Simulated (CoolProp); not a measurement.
R1234ze(Z) at 293.15 K and 0.022 MPa is compressed adiabatically to 0.133 MPa with isentropic efficiency 0.75. Each further row changes one setting.

Computed with CoolProp (reference Helmholtz-energy equation of state, Akasaka 2019).

| case | work (kJ/kg) | final temperature (K) | final density (kg/m³) |
|---|---|---|---|
| as stated | 54.6 | 357.6 | 5.24 |
| efficiency 1 | 40.9 | 343.2 | 5.49 |
| efficiency 0.65 | 63.0 | 366.4 | 5.10 |
